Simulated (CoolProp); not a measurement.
A single-stage vapour-compression cycle with the fluid: evaporating at 302.15 K (dew point), condensing at 337.15 K (bubble point), superheat 5 K, subcooling 2 K, compressor efficiency 0.9, no pressure losses. The same conditions are run with several fluids, on thermodynamics alone (safety and materials aside).

Model: reference Helmholtz-energy equation of state of each fluid (R404A: Lemmon 2003; R407C: Lemmon 2003; R1132(E): Akasaka 2024; R245fa: Akasaka 2015; R1234ze(E): Thol 2016; n-pentane: Thol 2019), in CoolProp. Blends and air are pseudo-pure fits.

| fluid | cooling COP | pressure ratio | discharge temperature (K) | refrigerating effect (kJ/kg) | volumetric capacity (kJ/m³) |
|---|---|---|---|---|---|
| R404A | 4.83 | 2.28 | 348.7 | 83.5 | 5850 |
| R407C | 4.96 | 2.64 | 358.0 | 128 | 6110 |
| R1132(E) | 5.24 | 2.22 | 356.8 | 143 | 8580 |
| R245fa | 6.67 | 3.01 | 338.4 | 148 | 1420 |
| R1234ze(E) | 6.18 | 2.50 | 341.7 | 120 | 3470 |
| n-pentane | 6.81 | 3.04 | 337.2 | 292 | 676 |

The compression ends wet for: n-pentane.
